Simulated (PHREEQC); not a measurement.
HCl is added in steps, without added water, to 1 kg of water holding 0.0027 mol/kgw NaH2PO4 and 0.011 mol/kgw Na2CO3, at 20 °C. O2 is buffered at 0.21 atm. No CO2 enters from the air. Nothing may precipitate in this run.

Base run: PHREEQC, ion-association model, phreeqc.dat. Each further column changes one thing. The table gives pH.

```csv
HCl added (mol),base,diluted 2-fold with water,diluted 100-fold with water,0.0052 mol/kgw TMAH added,solids may form
0,10.52,10.54,9.89,11.45,10.52
0.005781,9.57,7.02,2.29,10.41,9.57
0.01041,7.25,5.40,2.03,9.68,7.25
0.01619,6.29,2.37,1.84,7.10,6.29
0.02081,5.37,2.09,1.74,6.37,5.37
0.02659,2.47,1.89,1.63,5.06,2.47
0.03122,2.16,1.77,1.57,2.54,2.16
0.037,1.93,1.66,1.50,2.13,1.93
```

 (CH3)4N+ isn't in the database: it is added as a free cation with an ion size of 4 Å. Solids allowed in the column 'solids may form': Halite.
